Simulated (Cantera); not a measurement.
An isothermal, constant-pressure homogeneous reactor starts with 1.36 % C2H6, 1.46 % O2, 97.2 % N2, equivalence ratio 3.3, at 1398 K and 1.00 bar.

Model: GRI-Mech 3.0 (53 species, 325 reactions), integrated in Cantera.

One state of this run: x C2H6 = 2.82e-7; x O2 = <1e-12; x CH2CO = 3.73e-7; x O = <1e-12; x CH3 = 1.26e-6. x: mole fraction; the columns are a selection and need not sum to one.

Which value of t (s) does it belong to?
A) 0.000100
B) 9.70
C) 0.0137
D) 0.0707

B, 9.70
